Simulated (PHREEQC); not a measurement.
Part of a PHREEQC output (ion-association model, phreeqc.dat) (species under 1e-09 mol/kgw left out):

```
Initial solution 1.

-----------------------------Solution composition------------------------------

	Elements           Molality       Moles

	Al                3.100e-03   3.100e-03
	Cl                2.093e-01   2.093e-01
	Cu(2)             1.000e-01   1.000e-01
	S(6)              2.350e-01   2.350e-01

----------------------------Description of solution----------------------------

                                       pH  =   0.658      Charge balance
                                       pe  =   4.000
    Specific Conductance (µS/cm,  25°C)  = 94152
                        Density (g/cm³)  =   1.02350
                               Volume (L)  =   1.01310
                        Activity of water  =   0.986
                 Ionic strength (mol/kgw)  =   5.490e-01
                       Mass of water (kg)  =   1.000e+00
                 Total alkalinity (eq/kg)  =  -4.700e-01
                       Temperature (°C)  =  25.00
                  Electrical balance (eq)  =   3.213e-14
 Percent error, 100*(Cat-|An|)/(Cat+|An|)  =   0.00
                               Iterations  =  14
                                  Total H  = 1.114824e+02
                                  Total O  = 5.644622e+01

----------------------------Distribution of species----------------------------

                                               Log       Log       Log    mole V
   Species          Molality    Activity  Molality  Activity     Gamma  cm³/mol

   H+              2.886e-01   2.197e-01    -0.540    -0.658    -0.118      0.00
   H2O             5.551e+01   9.863e-01     1.744    -0.006     0.000     18.07
Al            3.100e-03
   AlSO4+          1.901e-03   1.255e-03    -2.721    -2.901    -0.180     (0)
   Al+3            7.397e-04   6.354e-05    -3.131    -4.197    -1.066    -40.35
   Al(SO4)2-       3.756e-04   2.479e-04    -3.425    -3.606    -0.180     (0)
   AlHSO4+2        8.330e-05   2.446e-05    -4.079    -4.612    -0.532     (0)
   AlOH+2          1.275e-08   2.833e-09    -7.895    -8.548    -0.653    -26.67
Cl            2.093e-01
   Cl-             1.993e-01   1.283e-01    -0.700    -0.892    -0.191     18.72
   CuCl+           9.258e-03   5.957e-03    -2.033    -2.225    -0.191      1.70
   CuCl2           3.617e-04   4.105e-04    -3.442    -3.387     0.055     31.02
   CuCl3-          2.904e-07   1.869e-07    -6.537    -6.728    -0.191     (0)
Cu(2)         1.000e-01
   Cu+2            7.099e-02   1.725e-02    -1.149    -1.763    -0.614    -25.40
   CuSO4           1.939e-02   2.200e-02    -1.712    -1.658     0.055     13.09
   CuCl+           9.258e-03   5.957e-03    -2.033    -2.225    -0.191      1.70
   CuCl2           3.617e-04   4.105e-04    -3.442    -3.387     0.055     31.02
   CuCl3-          2.904e-07   1.869e-07    -6.537    -6.728    -0.191     (0)
   CuOH+           1.203e-09   7.744e-10    -8.920    -9.111    -0.191     (0)
S(6)          2.350e-01
   HSO4-           1.813e-01   1.334e-01    -0.742    -0.875    -0.133     40.90
   SO4-2           3.158e-02   6.247e-03    -1.501    -2.204    -0.704     17.19
   CuSO4           1.939e-02   2.200e-02    -1.712    -1.658     0.055     13.09
   AlSO4+          1.901e-03   1.255e-03    -2.721    -2.901    -0.180     (0)
   Al(SO4)2-       3.756e-04   2.479e-04    -3.425    -3.606    -0.180     (0)
   AlHSO4+2        8.330e-05   2.446e-05    -4.079    -4.612    -0.532     (0)

------------------------------Saturation indices-------------------------------

  Phase               SI** log IAP   log K(298 K,   1 atm)

  Al(OH)3(a)      -13.04     -2.24   10.80  Al(OH)3
  Gibbsite        -10.35     -2.24    8.11  Al(OH)3
  H2(g)            -9.37    -12.47   -3.10  H2
  H2O(g)           -1.51     -0.01    1.50  H2O
  O2(g)           -64.57    -67.46   -2.89  O2

**For a gas, SI = log10(fugacity). Fugacity = pressure * phi / 1 atm.
  For ideal gases, phi = 1.
```

Task: What share of the Cl does its main species hold, and what mean charge does dissolved Cl carry?

Result: Cl- holds 95 % of the Cl; over all its species the charge per Cl is -0.91.

This is a speciation only: nothing precipitates in the calculation. Rows of some solids may be left out of the saturation table. The pe isn't typed and stays at its default of 4, so the indices of metals, sulfur and redox gases mean little.
